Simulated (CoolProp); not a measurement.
R1234ze(E) at 363.48 K and 0.521 MPa flows at 0.38 m/s in a round tube of 100 mm bore and 1.5 µm roughness, fully developed (64/Re and Nu = 3.66 if laminar; Colebrook and Gnielinski if turbulent). Each further row changes one setting.

The numbers come from the reference Helmholtz-energy equation of state, Thol 2016 in CoolProp.

```json
[
 {"case": "as stated", "Reynolds number": "52800", "Darcy friction factor": "0.0207", "pressure drop (Pa/m)": "0.314", "heat-transfer coefficient (W/(m² K))": "22.6", "mass flow (kg/h)": "225"},
 {"case": "velocity 0.76 m/s", "Reynolds number": "106000", "Darcy friction factor": "0.0179", "pressure drop (Pa/m)": "1.08", "heat-transfer coefficient (W/(m² K))": "39.1", "mass flow (kg/h)": "451"},
 {"case": "diameter 200 mm", "Reynolds number": "106000", "Darcy friction factor": "0.0178", "pressure drop (Pa/m)": "0.135", "heat-transfer coefficient (W/(m² K))": "19.5", "mass flow (kg/h)": "902"}
]
```

Viscosity comes from a separate model (Bell 2016), an estimate that may be off by 10 % or more. Thermal conductivity comes from a separate model (Perkins 2011).
